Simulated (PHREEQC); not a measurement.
Part of a PHREEQC output (ion-association model, phreeqc.dat) (species under 1e-09 mol/kgw left out):

```
Initial solution 1.

-----------------------------Solution composition------------------------------

	Elements           Molality       Moles

	Cl                1.720e-04   1.720e-04
	N(5)              2.200e-03   2.200e-03
	Na                1.120e-02   1.120e-02
	Pb                1.100e-03   1.100e-03
	S(6)              5.600e-03   5.600e-03
	Zn                8.600e-05   8.600e-05

----------------------------Description of solution----------------------------

                                       pH  =   5.641      Charge balance
                                       pe  =   4.000
    Specific Conductance (µS/cm,  20°C)  = 1231
                        Density (g/cm³)  =   0.99926
                               Volume (L)  =   1.00191
                        Activity of water  =   1.000
                 Ionic strength (mol/kgw)  =   1.776e-02
                       Mass of water (kg)  =   1.000e+00
                 Total alkalinity (eq/kg)  =   2.892e-14
                       Temperature (°C)  =  20.00
                  Electrical balance (eq)  =   1.834e-12
 Percent error, 100*(Cat-|An|)/(Cat+|An|)  =   0.00
                               Iterations  =   5
                                  Total H  = 1.110124e+02
                                  Total O  = 5.553522e+01

----------------------------Distribution of species----------------------------

                                               Log       Log       Log    mole V
   Species          Molality    Activity  Molality  Activity     Gamma  cm³/mol

   H+              2.554e-06   2.285e-06    -5.593    -5.641    -0.048      0.00
   OH-             3.427e-09   2.995e-09    -8.465    -8.524    -0.058     -4.22
   H2O             5.551e+01   9.997e-01     1.744    -0.000     0.000     18.05
Cl            1.720e-04
   Cl-             1.701e-04   1.488e-04    -3.769    -3.827    -0.058     18.00
   PbCl+           1.920e-06   1.684e-06    -5.717    -5.774    -0.057      7.82
   ZnCl+           1.339e-08   1.173e-08    -7.873    -7.931    -0.057    -19.17
N(5)          2.200e-03
   NO3-            2.190e-03   1.909e-03    -2.660    -2.719    -0.060     29.07
   PbNO3+          1.038e-05   9.105e-06    -4.984    -5.041    -0.057     (0)
Na            1.120e-02
   Na+             1.104e-02   9.714e-03    -1.957    -2.013    -0.056     -1.61
   NaSO4-          1.559e-04   1.375e-04    -3.807    -3.862    -0.055     14.74
Pb            1.100e-03
   Pb+2            5.440e-04   3.225e-04    -3.264    -3.492    -0.227    -15.20
   PbSO4           5.268e-04   5.290e-04    -3.278    -3.277     0.002     (0)
   Pb(SO4)2-2      1.366e-05   8.098e-06    -4.865    -5.092    -0.227     (0)
   PbNO3+          1.038e-05   9.105e-06    -4.984    -5.041    -0.057     (0)
   PbOH+           3.135e-06   2.751e-06    -5.504    -5.561    -0.057     (0)
   PbCl+           1.920e-06   1.684e-06    -5.717    -5.774    -0.057      7.82
   Pb2OH+3         6.440e-08   1.986e-08    -7.191    -7.702    -0.511     (0)
S(6)          5.600e-03
   SO4-2           4.863e-03   2.917e-03    -2.313    -2.535    -0.222     14.16
   PbSO4           5.268e-04   5.290e-04    -3.278    -3.277     0.002     (0)
   NaSO4-          1.559e-04   1.375e-04    -3.807    -3.862    -0.055     14.74
   ZnSO4           2.399e-05   2.409e-05    -4.620    -4.618     0.002     22.58
   Pb(SO4)2-2      1.366e-05   8.098e-06    -4.865    -5.092    -0.227     (0)
   Zn(SO4)2-2      1.002e-06   5.941e-07    -5.999    -6.226    -0.227    -17.15
   HSO4-           6.637e-07   5.824e-07    -6.178    -6.235    -0.057     40.00
Zn            8.600e-05
   Zn+2            6.098e-05   3.664e-05    -4.215    -4.436    -0.221    -24.72
   ZnSO4           2.399e-05   2.409e-05    -4.620    -4.618     0.002     22.58
   Zn(SO4)2-2      1.002e-06   5.941e-07    -5.999    -6.226    -0.227    -17.15
   ZnOH+           1.362e-08   1.195e-08    -7.866    -7.923    -0.057     (0)
   ZnCl+           1.339e-08   1.173e-08    -7.873    -7.931    -0.057    -19.17

------------------------------Saturation indices-------------------------------

  Phase               SI** log IAP   log K(293 K,   1 atm)

  Anglesite         1.79     -6.03   -7.82  PbSO4
  H2(g)           -19.32    -22.41   -3.09  H2
  H2O(g)           -1.63     -0.00    1.63  H2O
  Halite           -7.41     -5.84    1.57  NaCl
  O2(g)           -46.35    -49.20   -2.85  O2
  Pb(OH)2          -0.53      7.79    8.32  Pb(OH)2
  Zn(OH)2(e)       -4.65      6.85   11.50  Zn(OH)2

**For a gas, SI = log10(fugacity). Fugacity = pressure * phi / 1 atm.
  For ideal gases, phi = 1.
```

Question: What share of the Zn does its main species hold, and what mean charge does dissolved Zn carry?

Answer: Zn+2 holds 71 % of the Zn; over all its species the charge per Zn is 1.40.

This is a speciation only: nothing precipitates in the calculation. Saturation is exceeded, for instance for Anglesite; the values hold only as long as no solid forms. Complexes and solids missing from the database can't appear. Rows of some solids may be left out of the saturation table. The pe isn't typed and stays at its default of 4, so the indices of metals, sulfur and redox gases mean little.
